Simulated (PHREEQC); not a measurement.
Part of a PHREEQC output (Pitzer model, pitzer.dat) (species under 1e-09 mol/kgw left out):

```
Initial solution 1.

-----------------------------Solution composition------------------------------

	Elements           Molality       Moles

	B                 1.240e-01   1.240e-01
	Br                6.000e+00   6.000e+00
	Cl                6.400e-01   6.400e-01
	Mg                3.200e-01   3.200e-01
	Na                6.062e+00   6.062e+00

----------------------------Description of solution----------------------------

                                       pH  =   7.258      Charge balance
                                       pe  =   4.000
    Specific Conductance (µS/cm,  25°C)  = 243135
                        Density (g/cm³)  =   1.40517
                               Volume (L)  =   1.17989
                        Activity of water  =   0.701
                 Ionic strength (mol/kgw)  =   6.901e+00
                       Mass of water (kg)  =   1.000e+00
                 Total alkalinity (eq/kg)  =   6.200e-02
                       Temperature (°C)  =  25.00
                  Electrical balance (eq)  =   1.604e-13
 Percent error, 100*(Cat-|An|)/(Cat+|An|)  =   0.00
                               Iterations  =  24
                         Gamma iterations  =   7
                      Osmotic coefficient  =   1.50469
                         Density of water  =   0.99704
                                  Total H  = 1.114438e+02
                                  Total O  = 5.593889e+01

----------------------------Distribution of species----------------------------

                                                    MacInnes  MacInnes
                                MacInnes       Log       Log       Log    mole V
   Species          Molality    Activity  Molality  Activity     Gamma  cm³/mol

   OH-             9.587e-07   1.286e-07    -6.018    -6.891    -0.872      5.87
   H+              4.041e-09   5.520e-08    -8.393    -7.258     1.135      0.00
   H2O             5.551e+01   7.014e-01     1.744    -0.154     0.000     18.07
B             1.240e-01
   B(OH)3          6.159e-02   2.135e-02    -1.210    -1.671    -0.460     39.23
   MgB(OH)4+       5.999e-02   3.812e-02    -1.222    -1.419    -0.197     (0)
   B(OH)4-         1.181e-03   1.564e-04    -2.928    -3.806    -0.878     (0)
   B3O3(OH)4-      3.005e-04   1.062e-05    -3.522    -4.974    -1.452     (0)
   B4O5(OH)4-2     8.546e-05   1.451e-08    -4.068    -7.838    -3.770     (0)
Br            6.000e+00
   Br-             6.000e+00   5.059e+00     0.778     0.704    -0.074     26.22
Cl            6.400e-01
   Cl-             6.400e-01   4.054e-01    -0.194    -0.392    -0.198     20.22
Mg            3.200e-01
   Mg+2            2.597e-01   9.724e+00    -0.586     0.988     1.573    -17.38
   MgB(OH)4+       5.999e-02   3.812e-02    -1.222    -1.419    -0.197     (0)
   MgOH+           3.611e-04   1.918e-04    -3.442    -3.717    -0.275     (0)
Na            6.062e+00
   Na+             6.062e+00   1.552e+01     0.783     1.191     0.408      1.45

------------------------------Saturation indices-------------------------------

  Phase               SI** log IAP   log K(298 K,   1 atm)

  Bischofite       -5.31     -0.72    4.59  MgCl2:6H2O
  Borax            -3.02      9.45   12.46  Na2(B4O5(OH)4):8H2O
  Boric_acid,s     -1.64     -1.67   -0.03  B(OH)3
  Brucite          -1.91    -12.79  -10.88  Mg(OH)2
  H2O(g)           -1.66     -0.15    1.50  H2O
  Halite           -0.78      0.80    1.58  NaCl
  MgCl2_2H2O      -14.66     -0.10   14.56  MgCl2:2H2O
  MgCl2_4H2O       -7.39     -0.41    6.98  MgCl2:4H2O
  NaB5O8:5H2O      -5.49      0.40    5.89  NaB5O8:5H2O
  NaBO2:4H2O       -3.25      6.32    9.57  NaBO2:4H2O

**For a gas, SI = log10(fugacity). Fugacity = pressure * phi / 1 atm.
  For ideal gases, phi = 1.
```

**Question.** What share of the B does its main species hold, and what mean charge does dissolved B carry?

**Answer.** B(OH)3 holds 50 % of the B; over all its species the charge per B is 0.47.

No solid was allowed to form. In brines, pH and single-ion activities rest on the MacInnes convention. Rows of some solids may be left out of the saturation table. The pe isn't typed and stays at its default of 4, so the indices of metals, sulfur and redox gases mean little.
